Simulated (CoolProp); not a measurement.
CF3OCH3 (HFE-143m) along the isotherm 420 K: Z from the reference equation and from simpler models built on Tc = 377.9 K, pc = 36.45 bar, ω = 0.289; each cubic takes its own stable root.

Model: reference Helmholtz-energy equation of state, Akasaka 2012, in CoolProp.

```json
[
 {"p (bar)": "0.228", "phase": "gas", "reference": "0.9984"},
 {"p (bar)": "0.384", "phase": "gas", "reference": "0.9973"},
 {"p (bar)": "0.648", "phase": "gas", "reference": "0.9955"},
 {"p (bar)": "1.09", "phase": "gas", "reference": "0.9924"},
 {"p (bar)": "1.85", "phase": "gas", "reference": "0.9871"},
 {"p (bar)": "3.12", "phase": "gas", "reference": "0.9781"},
 {"p (bar)": "5.26", "phase": "gas", "reference": "0.9629"},
 {"p (bar)": "8.88", "phase": "gas", "reference": "0.9365"},
 {"p (bar)": "15", "phase": "gas", "reference": "0.8903"},
 {"p (bar)": "25.3", "phase": "gas", "reference": "0.8070"},
 {"p (bar)": "42.7", "phase": "supercritical", "reference": "0.6464"},
 {"p (bar)": "72", "phase": "supercritical", "reference": "0.4147"}
]
```

How far does each simpler model (Redlich-Kwong, Soave-Redlich-Kwong, Peng-Robinson) lie from the reference over these 12 states: mean and median of the absolute difference, and the worst?


- Redlich-Kwong: mean 0.7 %, median 0.0 %, worst +7.7 % at 420 K and 72 bar
- Soave-Redlich-Kwong: mean 2.5 %, median 0.2 %, worst +21.0 % at 420 K and 72 bar
- Peng-Robinson: mean 1.3 %, median 0.2 %, worst +12.9 % at 420 K and 72 bar
